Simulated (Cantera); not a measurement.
A perfectly stirred reactor is fed with C₂H₆ : O₂ : N₂ = 0.016 : 0.0024 : 1 (molar parts), at 10.0 bar; it is held at 1525 K, and followed from long to short residence time.

Cantera simulation using GRI-Mech 3.0 (53 species, 325 reactions); the numbers are that mechanism's predictions, not measurements. GRI-Mech 3.0 stops at C3 and has no aromatics, soot or wall deposition, so with more carbon than oxygen in the feed, carbon stays in small species such as C2H2 where larger ones or solid carbon would form.

Q: Predict: x(C₂H₆) at τ = 14.0 s; x(O₂) at τ = 14.0 s; x(CH₂O) at τ = 14.0 s; x(C₂H₆) at τ = 0.160 s; x(O₂) at τ = 0.160 s; x(HO₂) at τ = 0.160 s; x(CH₂O) at τ = 0.160 s.

A: 
| Property | Value |
|---|---|
| x(C₂H₆) at τ = 14.0 s | 2.03e-6 |
| x(O₂) at τ = 14.0 s | 1.25e-6 |
| x(CH₂O) at τ = 14.0 s | 1.05e-8 |
| x(C₂H₆) at τ = 0.160 s | 4.63e-5 |
| x(O₂) at τ = 0.160 s | 7.12e-5 |
| x(HO₂) at τ = 0.160 s | 2.29e-8 |
| x(CH₂O) at τ = 0.160 s | 7.22e-7 |
